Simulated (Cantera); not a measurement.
Cantera run:

```python
import numpy as np
import cantera as ct

gas_names = """
    C CN CO CO2 C2 CCN CNC C2N2 C2O C3 C3O2 C4 C4N2 C5 N NCO NO NO2 NO3 N2 N2O O O2 O3 Si SiC SiC2 SiN
    SiO SiO2 Si2 Si2C Si2N Si3
""".split()
cond_names = """
    C(gr) Si(cr) Si(L) SiC(b) SiO2(Lqz) SiO2(hqz) SiO2(L) Si2N2O(s) Si3N4(a)
""".split()


# ... load() reads the species with a 1 bar reference pressure and builds the phases ...
atoms = {
    'SiC': {'Si': 1, 'C': 1},
    'CO2': {'C': 1, 'O': 2},
    'N2': {'N': 2},
}
top_T = {'C(gr)': 4500, 'SiC(b)': 3050, 'Si2N2O(s)': 2100, 'Si3N4(a)': 2400}  # K; cautious upper limits of use, not melting points


# ... equilibrate(T, P, feed) seeds the gas with the atoms and calls Mixture.equilibrate('TP', solver="vcs", rtol=1e-11, max_steps=5000) ...
results = []
T = 2175  # K
P = 100000  # Pa
for m in [0.5, 0.63, 0.79, 1, 1.3, 1.6, 2]:
    feed = {'SiC': 1, 'CO2': m, 'N2': 460}  # mol
    mix = equilibrate(T, P, feed)
    results.append((T, P, feed, dict(zip(mix.species_names, mix.species_moles))))
    x = sorted(zip(gas.X, gas.species_names), reverse=True)
    print(f"T = {T:g} K  P = {P:g} Pa  n(CO2) = {m:g} mol  gas = {mix.phase_moles(0):.4g} mol")
    print("   x: " + "  ".join(f"{s} {v:.3e}" for v, s in x if v > 1e-06))
    print("   condensed (mol): " + ("  ".join(f"{mix.phase(i).name} {mix.phase_moles(i):.4g}"
          for i in range(1, mix.n_phases) if mix.phase_moles(i) > 1e-12) or "none"))
```

Result:

```
T = 2175 K  P = 100000 Pa  n(CO2) = 0.5 mol  gas = 461.1 mol
   x: N2 9.977e-01  CO 1.716e-03  SiO 4.533e-04  Si 1.268e-04  SiN 2.247e-05  Si2N 1.113e-05  Si2C 6.821e-06  CN 1.039e-06
   condensed (mol): SiC(b) 0.7045
T = 2175 K  P = 100000 Pa  n(CO2) = 0.63 mol  gas = 461.3 mol
   x: N2 9.971e-01  CO 2.140e-03  SiO 5.915e-04  Si 1.297e-04  SiN 2.298e-05  Si2N 1.164e-05  Si2C 6.977e-06  CN 1.016e-06
   condensed (mol): SiC(b) 0.6383
T = 2175 K  P = 100000 Pa  n(CO2) = 0.79 mol  gas = 461.7 mol
   x: N2 9.964e-01  CO 2.660e-03  SiO 7.624e-04  Si 1.320e-04  SiN 2.339e-05  Si2N 1.206e-05  Si2C 7.104e-06
   condensed (mol): SiC(b) 0.5574
T = 2175 K  P = 100000 Pa  n(CO2) = 1 mol  gas = 462.1 mol
   x: N2 9.955e-01  CO 3.341e-03  SiO 9.872e-04  Si 1.341e-04  SiN 2.373e-05  Si2N 1.243e-05  Si2C 7.213e-06
   condensed (mol): SiC(b) 0.4515
T = 2175 K  P = 100000 Pa  n(CO2) = 1.3 mol  gas = 462.7 mol
   x: N2 9.942e-01  CO 4.311e-03  SiO 1.308e-03  Si 1.359e-04  SiN 2.404e-05  Si2N 1.276e-05  Si2C 7.310e-06
   condensed (mol): SiC(b) 0.3008
T = 2175 K  P = 100000 Pa  n(CO2) = 1.6 mol  gas = 463.3 mol
   x: N2 9.929e-01  CO 5.278e-03  SiO 1.629e-03  Si 1.370e-04  SiN 2.423e-05  Si2N 1.297e-05  Si2C 7.373e-06
   condensed (mol): SiC(b) 0.1502
T = 2175 K  P = 100000 Pa  n(CO2) = 2 mol  gas = 464 mol
   x: N2 9.914e-01  CO 6.465e-03  SiO 2.155e-03
   condensed (mol): none
```

Method: chemical equilibrium by Gibbs-energy minimisation in Cantera with the NASA 1993 tables (ideal gas, pure condensed phases). The tables' values for SiN are old estimates; treat these amounts as uncertain.
